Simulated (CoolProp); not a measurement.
A single-stage vapour-compression cycle with CHF3 (R23): evaporating at 245.15 K (dew point), condensing at 279.15 K (bubble point), superheat 2 K, subcooling 2 K, compressor efficiency 0.85, no pressure losses. Each further row changes one setting.

Model: reference Helmholtz-energy equation of state, Penoncello 2003, in CoolProp.

```json
[
 {"case": "as stated", "cooling COP": "4.55", "pressure ratio": "2.72", "discharge temperature (K)": "305.5", "refrigerating effect (kJ/kg)": "135", "volumetric capacity (kJ/m³)": "6120"},
 {"case": "evaporating temperature 250.15 K", "cooling COP": "5.57", "pressure ratio": "2.31", "discharge temperature (K)": "301.4", "refrigerating effect (kJ/kg)": "136", "volumetric capacity (kJ/m³)": "7290"},
 {"case": "condensing temperature 274.15 K", "cooling COP": "5.63", "pressure ratio": "2.38", "discharge temperature (K)": "297.2", "refrigerating effect (kJ/kg)": "144", "volumetric capacity (kJ/m³)": "6520"},
 {"case": "subcooling 7 K", "cooling COP": "4.86", "pressure ratio": "2.72", "discharge temperature (K)": "305.5", "refrigerating effect (kJ/kg)": "145", "volumetric capacity (kJ/m³)": "6540"},
 {"case": "superheat 12 K", "cooling COP": "4.50", "pressure ratio": "2.72", "discharge temperature (K)": "316.9", "refrigerating effect (kJ/kg)": "145", "volumetric capacity (kJ/m³)": "6070"},
 {"case": "compressor efficiency 0.75", "cooling COP": "4.01", "pressure ratio": "2.72", "discharge temperature (K)": "309.1", "refrigerating effect (kJ/kg)": "135", "volumetric capacity (kJ/m³)": "6120"}
]
```
